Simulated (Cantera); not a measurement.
Cantera with NASA thermochemical tables; ideal gases at 1 bar, condensed phases pure. Values are per mole of reaction as written; species without (g) are pure solids or liquids, kept so even where they would boil at 1 bar.

4 CrN + O(g) ⇌ 2 Cr₂N + N₂O(g)

```json
[
 {"T (K)": "423", "ΔH° (kJ)": "45.7", "ΔS° (J/K)": "26.0", "ΔG° (kJ)": "34.7", "log10 K": "-4.28"},
 {"T (K)": "573", "ΔH° (kJ)": "?", "ΔS° (J/K)": "?", "ΔG° (kJ)": "?", "log10 K": "?"},
 {"T (K)": "723", "ΔH° (kJ)": "?", "ΔS° (J/K)": "?", "ΔG° (kJ)": "?", "log10 K": "?"},
 {"T (K)": "873", "ΔH° (kJ)": "40.0", "ΔS° (J/K)": "16.0", "ΔG° (kJ)": "26.1", "log10 K": "-1.56"},
 {"T (K)": "1023", "ΔH° (kJ)": "40.2", "ΔS° (J/K)": "16.2", "ΔG° (kJ)": "23.7", "log10 K": "-1.21"},
 {"T (K)": "1173", "ΔH° (kJ)": "41.2", "ΔS° (J/K)": "17.1", "ΔG° (kJ)": "21.2", "log10 K": "-0.94"},
 {"T (K)": "1323", "ΔH° (kJ)": "43.1", "ΔS° (J/K)": "18.6", "ΔG° (kJ)": "18.5", "log10 K": "-0.73"},
 {"T (K)": "1473", "ΔH° (kJ)": "45.8", "ΔS° (J/K)": "20.5", "ΔG° (kJ)": "15.6", "log10 K": "-0.55"},
 {"T (K)": "1623", "ΔH° (kJ)": "?", "ΔS° (J/K)": "?", "ΔG° (kJ)": "?", "log10 K": "?"},
 {"T (K)": "1773", "ΔH° (kJ)": "53.3", "ΔS° (J/K)": "25.1", "ΔG° (kJ)": "8.8", "log10 K": "-0.26"}
]
```

**Question.** What belongs in the gaps?

**Answer.** 
- 573, ΔH° (kJ): 42.7
- 573, ΔS° (J/K): 19.9
- 573, ΔG° (kJ): 31.3
- 573, log10 K: -2.85
- 723, ΔH° (kJ): 40.9
- 723, ΔS° (J/K): 17.1
- 723, ΔG° (kJ): 28.5
- 723, log10 K: -2.06
- 1623, ΔH° (kJ): 49.2
- 1623, ΔS° (J/K): 22.7
- 1623, ΔG° (kJ): 12.4
- 1623, log10 K: -0.40
